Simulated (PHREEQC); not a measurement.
A solution holds 0.61 mol/kgw CuCl2, 0.01 mol/kgw HNO3 and 0.02 mol/kgw FeCl3, at 25 °C. Closed to the air; pH follows from the charge balance.

All values are PHREEQC results (ion-association model, wateq4f.dat), not measurements.

Q: Give the saturation index SI = log(IAP/K) of Cu(OH)2 (Cu(OH)2), Goethite (FeOOH), Fe(OH)3(a) (Fe(OH)3), Atacamite (Cu2(OH)3Cl), Hematite (Fe2O3), before anything precipitates. Which could form?

A: Cu(OH)2 -5.58; Goethite +3.32; Fe(OH)3(a) -2.58; Atacamite -3.56; Hematite +8.66. Supersaturated: Goethite, Hematite. (pH 2.11.)

Ionic strength above about 0.7 mol/kgw puts this run outside the model's range.

A positive SI says that a solid can form, not how fast.
